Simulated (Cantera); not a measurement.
SiCl₄ + C₃H₈ + H₂ (silicon carbide growth)

Feed: 1 mol SiCl₄, a varied amount of C₃H₈, 1.4 mol H₂, at 0.0100 bar.

These are equilibrium values from Cantera (NASA tables, ideal gas, pure condensed phases), not measurements of a reactor. Candidate condensed phases: C, C₆H₆, C₇H₈, C₈H₁₈, Si, SiC; 109 gas species. The tables' values for SiCl₃ are old estimates. Kinetics and transport are ignored.

Problem. Map the stable condensed phases over T = 1473, 1523, 1573, 1623, 1673, 1723, 1773, 1823, 1873, 1923, 1973, 2023 K and n(C₃H₈) in mol = 0.086, 0.13, 0.18, 0.22, 0.27, 0.31, 0.36, 0.4, 0.45, 0.49, 0.54, 0.58.

Solution. 
```
T in K \ n(C₃H₈) in mol
         0.086  0.13  0.18  0.22  0.27  0.31  0.36   0.4  0.45  0.49  0.54  0.58
   2023      A     A     A     A     A     A     A     A     A     A     A     A
   1973      A     A     A     A     A     A     A     A     A     A     A     A
   1923      A     A     A     A     A     A     A     A     A     A     A     A
   1873      A     A     A     A     A     A     A     A     A     A     A     A
   1823      A     A     A     A     A     A     A     A     A     A     A     A
   1773      A     A     A     A     A     A     A     A     A     A     A     A
   1723      B     A     A     A     A     A     A     A     A     A     A     A
   1673      B     A     A     A     A     A     A     A     A     A     A     A
   1623      B     B     A     A     A     A     A     A     A     A     A     A
   1573      B     B     A     A     A     A     A     A     A     A     A     A
   1523      B     B     A     A     A     A     A     A     A     A     A     A
   1473      B     B     B     A     A     A     A     A     A     A     A     A
```
A: C + SiC; B: SiC.
